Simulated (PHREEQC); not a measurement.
Part of a PHREEQC output (Pitzer model, pitzer.dat) (species under 1e-09 mol/kgw left out):

```
Initial solution 1.

-----------------------------Solution composition------------------------------

	Elements           Molality       Moles

	C(4)              5.300e-05   5.300e-05
	Cl                1.200e-02   1.200e-02
	K                 1.200e-02   1.200e-02
	Na                1.406e-03   1.406e-03
	S(6)              1.300e-03   1.300e-03

----------------------------Description of solution----------------------------

                                       pH  =   3.006      Charge balance
                                       pe  =   4.000
    Specific Conductance (µS/cm,  25°C)  = 2241
                        Density (g/cm³)  =   0.99775
                               Volume (L)  =   1.00331
                        Activity of water  =   1.000
                 Ionic strength (mol/kgw)  =   1.575e-02
                       Mass of water (kg)  =   1.000e+00
                 Total alkalinity (eq/kg)  =  -1.194e-03
                       Total CO2 (mol/kg)  =   5.300e-05
                       Temperature (°C)  =  25.00
                  Electrical balance (eq)  =   5.589e-15
 Percent error, 100*(Cat-|An|)/(Cat+|An|)  =   0.00
                               Iterations  =  15
                         Gamma iterations  =   3
                      Osmotic coefficient  =   0.95496
                         Density of water  =   0.99704
                                  Total H  = 1.110136e+02
                                  Total O  = 5.551152e+01

----------------------------Distribution of species----------------------------

                                                    MacInnes  MacInnes
                                MacInnes       Log       Log       Log    mole V
   Species          Molality    Activity  Molality  Activity     Gamma  cm³/mol

   H+              1.117e-03   9.860e-04    -2.952    -3.006    -0.054      0.00
   H2O             5.551e+01   9.995e-01     1.744    -0.000     0.000     18.07
C(4)          5.300e-05
   CO2             5.297e-05   5.305e-05    -4.276    -4.275     0.001     34.43
   HCO3-           2.760e-08   2.450e-08    -7.559    -7.611    -0.052     24.86
Cl            1.200e-02
   Cl-             1.200e-02   1.057e-02    -1.921    -1.976    -0.055     18.16
K             1.200e-02
   K+              1.200e-02   1.055e-02    -1.921    -1.977    -0.056      9.09
Na            1.406e-03
   Na+             1.406e-03   1.239e-03    -2.852    -2.907    -0.055     -1.34
S(6)          1.300e-03
   SO4-2           1.223e-03   7.165e-04    -2.912    -3.145    -0.232     14.85
   HSO4-           7.654e-05   6.730e-05    -4.116    -4.172    -0.056     40.36

------------------------------Saturation indices-------------------------------

  Phase               SI** log IAP   log K(298 K,   1 atm)

  Arcanite         -5.22     -7.10   -1.88  K2SO4
  Burkeite        -37.90    -38.68   -0.77  Na6CO3(SO4)2
  CO2(g)           -2.81     -4.28   -1.47  CO2
  Glaserite       -11.32    -15.13   -3.80  NaK3(SO4)2
  H2O(g)           -1.50     -0.00    1.50  H2O
  Halite           -6.46     -4.88    1.58  NaCl
  Kalicinite       -9.99    -19.93   -9.94  KHCO3
  Mirabilite       -7.72     -8.96   -1.24  Na2SO4:10H2O
  Misenite        -45.06    -55.86  -10.81  K8H6(SO4)7
  Nahcolite       -10.12    -20.86  -10.74  NaHCO3
  Natron          -19.93    -20.76   -0.82  Na2CO3:10H2O
  Sylvite          -4.85     -3.95    0.90  KCl
  Thenardite       -8.66     -8.96   -0.30  Na2SO4
  Trona           -30.23    -41.62  -11.38  Na3H(CO3)2:2H2O

**For a gas, SI = log10(fugacity). Fugacity = pressure * phi / 1 atm.
  For ideal gases, phi = 1.
```

Problem. What share of the S does its main species hold, and what mean charge does dissolved S carry?

Solution. SO4-2 holds 94 % of the S; over all its species the charge per S is -1.94.

Precipitation was switched off in this run. Rows of some solids may be left out of the saturation table. The pe isn't typed and stays at its default of 4, so the indices of metals, sulfur and redox gases mean little.
